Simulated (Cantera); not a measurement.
# Stirred combustor or abatement burner

A perfectly stirred reactor is fed with 5.13 % C2H4, 20.0 % O2, 74.9 % N2, at 13.0 bar; it is adiabatic with a 425 K inlet, and is followed from long to short residence time, starting on the burning branch (τ in s: 0.11, 0.046, 0.02, 0.0083, 0.0035, 0.0015, 0.00062, 0.00026, 0.00011, 4.6e-05, 2e-05).

Detailed kinetics in Cantera: GRI-Mech 3.0 (53 species, 325 reactions). GRI-Mech 3.0 was tuned for natural gas; its chemistry of ethylene as a main component is partial and can be far from experiment. The pressure lies above the range GRI-Mech 3.0 was tuned for (to about 10 atm).

```json
[
 {"τ (s)": "0.11", "T (K)": "2224", "x C2H4": "2.46e-7", "x O2": "0.0444", "x C2H2": "2.82e-7", "x HCN": "3.92e-8", "x HO2": "3.84e-6"},
 {"τ (s)": "0.046", "T (K)": "2226", "x C2H4": "5.75e-7", "x O2": "0.0450", "x C2H2": "6.48e-7", "x HCN": "6.35e-8", "x HO2": "3.94e-6"},
 {"τ (s)": "0.020", "T (K)": "2227", "x C2H4": "1.28e-6", "x O2": "0.0454", "x C2H2": "1.41e-6", "x HCN": "9.01e-8", "x HO2": "4.07e-6"},
 {"τ (s)": "0.0083", "T (K)": "2226", "x C2H4": "2.94e-6", "x O2": "0.0458", "x C2H2": "3.10e-6", "x HCN": "1.20e-7", "x HO2": "4.30e-6"},
 {"τ (s)": "0.0035", "T (K)": "2223", "x C2H4": "6.40e-6", "x O2": "0.0462", "x C2H2": "6.22e-6", "x HCN": "1.53e-7", "x HO2": "4.77e-6"},
 {"τ (s)": "0.0015", "T (K)": "2215", "x C2H4": "1.29e-5", "x O2": "0.0466", "x C2H2": "1.10e-5", "x HCN": "1.93e-7", "x HO2": "5.78e-6"},
 {"τ (s)": "0.00062", "T (K)": "2200", "x C2H4": "2.52e-5", "x O2": "0.0473", "x C2H2": "1.78e-5", "x HCN": "2.44e-7", "x HO2": "8.00e-6"},
 {"τ (s)": "0.00026", "T (K)": "2174", "x C2H4": "4.66e-5", "x O2": "0.0485", "x C2H2": "2.63e-5", "x HCN": "3.02e-7", "x HO2": "1.24e-5"},
 {"τ (s)": "0.00011", "T (K)": "2135", "x C2H4": "8.51e-5", "x O2": "0.0505", "x C2H2": "3.79e-5", "x HCN": "3.73e-7", "x HO2": "2.10e-5"},
 {"τ (s)": "4.6e-5", "T (K)": "2075", "x C2H4": "0.000163", "x O2": "0.0538", "x C2H2": "5.61e-5", "x HCN": "4.86e-7", "x HO2": "3.78e-5"},
 {"τ (s)": "2.0e-5", "T (K)": "1986", "x C2H4": "0.000339", "x O2": "0.0593", "x C2H2": "8.92e-5", "x HCN": "6.59e-7", "x HO2": "7.16e-5"}
]
```
x: mole fraction; the columns are a selection and need not sum to one.
